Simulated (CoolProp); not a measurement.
A single-stage vapour-compression cycle with the fluid: evaporating at 218.15 K (dew point), condensing at 244.15 K (bubble point), superheat 8 K, subcooling 2 K, compressor efficiency 0.75, no pressure losses. The same conditions are run with several fluids, on thermodynamics alone (safety and materials aside).

Values from CoolProp's reference Helmholtz-energy equation of state of each fluid (R22: Kamei 1995; R404A: Lemmon 2003; propylene: Lemmon 2013; R134a: Tillner-Roth 1994; R1234ze(E): Thol 2016; C3F8 (R218): Lemmon 2006). Blends and air are pseudo-pure fits.

```json
[
 {"fluid": "R22", "cooling COP": "5.67", "pressure ratio": "3.45", "discharge temperature (K)": "292.5", "refrigerating effect (kJ/kg)": "221", "volumetric capacity (kJ/m³)": "513"},
 {"fluid": "R404A", "cooling COP": "5.52", "pressure ratio": "3.46", "discharge temperature (K)": "271.7", "refrigerating effect (kJ/kg)": "182", "volumetric capacity (kJ/m³)": "608"},
 {"fluid": "propylene", "cooling COP": "5.73", "pressure ratio": "3.07", "discharge temperature (K)": "280.0", "refrigerating effect (kJ/kg)": "404", "volumetric capacity (kJ/m³)": "663"},
 {"fluid": "R134a", "cooling COP": "5.76", "pressure ratio": "4.05", "discharge temperature (K)": "276.5", "refrigerating effect (kJ/kg)": "211", "volumetric capacity (kJ/m³)": "253"},
 {"fluid": "R1234ze(E)", "cooling COP": "5.79", "pressure ratio": "4.16", "discharge temperature (K)": "269.1", "refrigerating effect (kJ/kg)": "191", "volumetric capacity (kJ/m³)": "180"},
 {"fluid": "C3F8 (R218)", "cooling COP": "5.64", "pressure ratio": "3.47", "discharge temperature (K)": "252.5", "refrigerating effect (kJ/kg)": "93.8", "volumetric capacity (kJ/m³)": "394"}
]
```
